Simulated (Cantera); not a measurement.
Input: 1 mol CH₃OH, 0.08 mol NH₃, 30 mol H₂, equilibrated at 0.00130 bar.

These are equilibrium values from Cantera (NASA tables, ideal gas, pure condensed phases), not measurements of a reactor. Candidate condensed phases: C, C₆H₆, C₇H₈, C₈H₁₈, H₂O; 136 gas species. The numbers say what is thermodynamically allowed, not how fast it happens.

x: gas mole fraction; nothing condenses.

| T (°C) | x H₂ | x H | x CO | x CH₄ | x H₂O |
|---|---|---|---|---|---|
| 377 | 0.945 | <1e-12 | 0.00557 | 0.0240 | 0.0220 |
| 477 | 0.965 | 8.62e-12 | 0.0262 | 0.00367 | 0.00315 |
| 577 | 0.968 | 5.59e-10 | 0.0297 | 0.000467 | 0.000427 |
| 677 | 0.969 | 1.52e-8 | 0.0301 | 8.73e-5 | 8.28e-5 |
| 777 | 0.969 | 2.21e-7 | 0.0301 | 2.23e-5 | 2.16e-5 |
| 877 | 0.969 | 2.04e-6 | 0.0301 | 7.04e-6 | 7.21e-6 |
| 977 | 0.969 | 1.32e-5 | 0.0302 | 2.42e-6 | 3.16e-6 |
| 1077 | 0.969 | 6.51e-5 | 0.0302 | 7.67e-7 | 1.99e-6 |
| 1177 | 0.968 | ? | 0.0302 | ? | 1.68e-6 |
| 1277 | 0.968 | 0.000859 | 0.0301 | 7.18e-8 | 1.58e-6 |
| 1377 | 0.966 | 0.00248 | 0.0301 | 2.53e-8 | 1.55e-6 |
| 1477 | 0.962 | ? | 0.0301 | ? | 1.53e-6 |
| 1577 | 0.954 | 0.0146 | 0.0299 | 4.26e-9 | 1.51e-6 |
| 1677 | 0.938 | 0.0308 | 0.0297 | 1.95e-9 | 1.48e-6 |

### Question
Fill in the missing entries.

### Answer

- 1477, x H: 0.00633
- 1477, x CH₄: 9.93e-9
- 1177, x H: 0.000258
- 1177, x CH₄: 2.28e-7
